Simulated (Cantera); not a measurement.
Cantera run:

```python
import numpy as np
import cantera as ct

gas_names = """
    F O
""".split()
cond_names = """
    SrO(s) SrO(L) SrF2(s) SrF2(L)
""".split()


# ... load() reads the species with a 1 bar reference pressure and builds the phases ...
species = {s.name: s for s in load("nasa_gas.yaml", gas_names) + load("nasa_condensed.yaml", cond_names)}
# Each term lists the table entries of one substance; the one whose range holds T is used.
reactions = {
    '2 F(g) + SrO = O(g) + SrF2':
        [(-2, ['F']), (-1, ['SrO(s)', 'SrO(L)']), (1, ['O']), (1, ['SrF2(s)', 'SrF2(L)'])],
}


def pick(names, T):
    return next(species[n] for n in names if species[n].thermo.min_temp <= T <= species[n].thermo.max_temp)


results = []
for label, terms in reactions.items():
    print(label)
    print("     T/K   dH/kJ  dS/(J/K)   dG/kJ   log10 K")
    for T in [1448, 1498, 1548, 1598, 1648, 1698, 1748]:
        used = [(nu, pick(names, T)) for nu, names in terms]
        dH = sum(nu * s.thermo.h(T) for nu, s in used) / 1e6
        dS = sum(nu * s.thermo.s(T) for nu, s in used) / 1e3
        dG = dH - T * dS / 1e3
        logK = -dG * 1e6 / (ct.gas_constant * T * np.log(10))
        results.append((label, T, dH, dS, dG, logK, [s.name for _, s in used]))
        print(f"{T:8g} {dH:8.1f} {dS:8.1f} {dG:8.1f} {logK:8.2f}")
```

Result:

```
2 F(g) + SrO = O(g) + SrF2
     T/K   dH/kJ  dS/(J/K)   dG/kJ   log10 K
    1448   -519.8   -115.9   -352.0    12.70
    1498   -516.9   -113.9   -346.3    12.07
    1548   -513.9   -111.9   -340.6    11.49
    1598   -510.9   -110.0   -335.1    10.95
    1648   -508.1   -108.3   -329.6    10.45
    1698   -505.7   -106.9   -324.3     9.97
    1748   -503.9   -105.8   -318.9     9.53
```

Source: NASA polynomial tables (part measured, part estimated), evaluated in Cantera. Condensed species are held in their standard states even where they would react or evaporate.
